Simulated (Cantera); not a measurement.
A Cantera script and what it prints.

```python
import numpy as np
import cantera as ct

gas_names = """
    N H2O NH3 N2O
""".split()
cond_names = """
    VO(s) VO(L) V2O3(s) V2O3(L) VN(s) V2O5(s) V2O5(L)
""".split()


# ... load() reads the species with a 1 bar reference pressure and builds the phases ...
species = {s.name: s for s in load("nasa_gas.yaml", gas_names) + load("nasa_condensed.yaml", cond_names)}
# Each term lists the table entries of one substance; the one whose range holds T is used.
reactions = {
    '6 VO + 2 N(g) + 3 H2O(g) = 3 V2O3 + 2 NH3(g)':
        [(-6, ['VO(s)', 'VO(L)']), (-2, ['N']), (-3, ['H2O']), (3, ['V2O3(s)', 'V2O3(L)']), (2, ['NH3'])],
    '2 VN + 5 N2O(g) = V2O5 + 12 N(g)':
        [(-2, ['VN(s)']), (-5, ['N2O']), (1, ['V2O5(s)', 'V2O5(L)']), (12, ['N'])],
}


def pick(names, T):
    return next(species[n] for n in names if species[n].thermo.min_temp <= T <= species[n].thermo.max_temp)


results = []
for label, terms in reactions.items():
    print(label)
    print("     T/K   dH/kJ  dS/(J/K)   dG/kJ   log10 K")
    for T in [875, 975, 1075, 1175, 1275, 1375, 1475, 1575]:
        used = [(nu, pick(names, T)) for nu, names in terms]
        dH = sum(nu * s.thermo.h(T) for nu, s in used) / 1e6
        dS = sum(nu * s.thermo.s(T) for nu, s in used) / 1e3
        dG = dH - T * dS / 1e3
        logK = -dG * 1e6 / (ct.gas_constant * T * np.log(10))
        results.append((label, T, dH, dS, dG, logK, [s.name for _, s in used]))
        print(f"{T:8g} {dH:8.1f} {dS:8.1f} {dG:8.1f} {logK:8.2f}")
```

Result:

```
6 VO + 2 N(g) + 3 H2O(g) = 3 V2O3 + 2 NH3(g)
     T/K   dH/kJ  dS/(J/K)   dG/kJ   log10 K
     875  -1380.0   -434.8   -999.6    59.67
     975  -1380.2   -435.0   -956.1    51.22
    1075  -1380.4   -435.2   -912.6    44.34
    1175  -1380.7   -435.5   -869.1    38.63
    1275  -1381.0   -435.7   -825.5    33.82
    1375  -1381.4   -436.0   -781.9    29.70
    1475  -1381.7   -436.2   -738.3    26.15
    1575  -1382.0   -436.4   -694.7    23.04
2 VN + 5 N2O(g) = V2O5 + 12 N(g)
     T/K   dH/kJ  dS/(J/K)   dG/kJ   log10 K
     875   4194.9    888.8   3417.2  -203.99
     975   4265.1    963.4   3325.8  -178.17
    1075   4270.6    968.8   3229.2  -156.90
    1175   4275.5    973.1   3132.1  -139.23
    1275   4279.7    976.5   3034.6  -124.32
    1375   4283.3    979.3   2936.8  -111.56
    1475   4286.4    981.5   2838.8  -100.53
    1575   4289.0    983.2   2740.5   -90.89
```

Cantera with NASA thermochemical tables; ideal gases at 1 bar, condensed phases pure. VN, VO: taken at fixed stoichiometry. Condensed species are held in their standard states even where they would react or evaporate.
